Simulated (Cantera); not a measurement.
Cantera run:

```python
import numpy as np
import cantera as ct

gas_names = """
    NO2 CrO3 N2O NO O3
""".split()
cond_names = """
    CrN(s)
""".split()


# ... load() reads the species with a 1 bar reference pressure and builds the phases ...
species = {s.name: s for s in load("nasa_gas.yaml", gas_names) + load("nasa_condensed.yaml", cond_names)}
# Each term lists the table entries of one substance; the one whose range holds T is used.
reactions = {
    '7 NO2(g) + 3 CrN = 3 CrO3(g) + 5 N2O(g)':
        [(-7, ['NO2']), (-3, ['CrN(s)']), (3, ['CrO3']), (5, ['N2O'])],
    '3 CrO3(g) + 3 NO(g) = 3 CrN + 4 O3(g)':
        [(-3, ['CrO3']), (-3, ['NO']), (3, ['CrN(s)']), (4, ['O3'])],
}


def pick(names, T):
    return next(species[n] for n in names if species[n].thermo.min_temp <= T <= species[n].thermo.max_temp)


results = []
for label, terms in reactions.items():
    print(label)
    print("     T/K   dH/kJ  dS/(J/K)   dG/kJ   log10 K")
    for T in [300, 500, 550, 600, 650, 700, 750]:
        used = [(nu, pick(names, T)) for nu, names in terms]
        dH = sum(nu * s.thermo.h(T) for nu, s in used) / 1e6
        dS = sum(nu * s.thermo.s(T) for nu, s in used) / 1e3
        dG = dH - T * dS / 1e3
        logK = -dG * 1e6 / (ct.gas_constant * T * np.log(10))
        results.append((label, T, dH, dS, dG, logK, [s.name for _, s in used]))
        print(f"{T:8g} {dH:8.1f} {dS:8.1f} {dG:8.1f} {logK:8.2f}")
```

Output:

```
7 NO2(g) + 3 CrN = 3 CrO3(g) + 5 N2O(g)
     T/K   dH/kJ  dS/(J/K)   dG/kJ   log10 K
     300   -358.2    105.5   -389.8    67.88
     500   -364.0     89.9   -409.0    42.72
     550   -364.8     88.4   -413.4    39.26
     600   -365.6     87.1   -417.8    36.37
     650   -366.3     85.9   -422.1    33.92
     700   -367.1     84.7   -426.4    31.82
     750   -367.9     83.6   -430.6    29.99
3 CrO3(g) + 3 NO(g) = 3 CrN + 4 O3(g)
     T/K   dH/kJ  dS/(J/K)   dG/kJ   log10 K
     300    820.2   -362.8    929.1  -161.77
     500    828.9   -340.4    999.1  -104.37
     550    830.9   -336.6   1016.0   -96.49
     600    832.9   -333.1   1032.8   -89.91
     650    835.0   -329.8   1049.4   -84.33
     700    837.0   -326.7   1065.8   -79.53
     750    839.1   -323.8   1082.0   -75.36
```

Cantera with NASA thermochemical tables; ideal gases at 1 bar, condensed phases pure. Condensed species are held in their standard states even where they would react or evaporate.
